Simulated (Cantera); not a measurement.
An isothermal, constant-pressure homogeneous reactor starts with 36.8 % CH₄, 58.8 % CO₂, 4.41 % H₂, at 1973 K and 0.490 bar.

Computed with Cantera and GRI-Mech 3.0 (53 species, 325 reactions).

One state of this run: x CH₄ = 7.18e-5; x CO₂ = 0.0315; x H₂ = 0.352; x CH₂CO = 6.56e-8; x OH = 2.93e-5; x CH₂O = 5.48e-8; x H₂O₂ = 1.01e-11. x: mole fraction; the columns are a selection and need not sum to one.

Task: Which value of t (s) does it belong to?
A. 0.256
B. 0.0124
C. 5.29
D. 0.703

Result: A, 0.256
